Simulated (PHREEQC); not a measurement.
A solution holds 0.067 mol/kgw Cu(BF4)2, at 25 °C. Closed to the air; pH follows from the charge balance.

Computed with PHREEQC (ion-association model, wateq4f.dat).

Task: Give the saturation index SI = log(IAP/K) of Cu(OH)2 (Cu(OH)2), Tenorite (CuO), CuF2:2H2O (CuF2:2H2O), before anything precipitates. Which could form?

Result: Cu(OH)2 -5.10; Tenorite -4.08; CuF2:2H2O -2.44. All of them are undersaturated. (pH 2.61.)

Real BF4- forms and hydrolyses slowly; the run takes it at equilibrium.
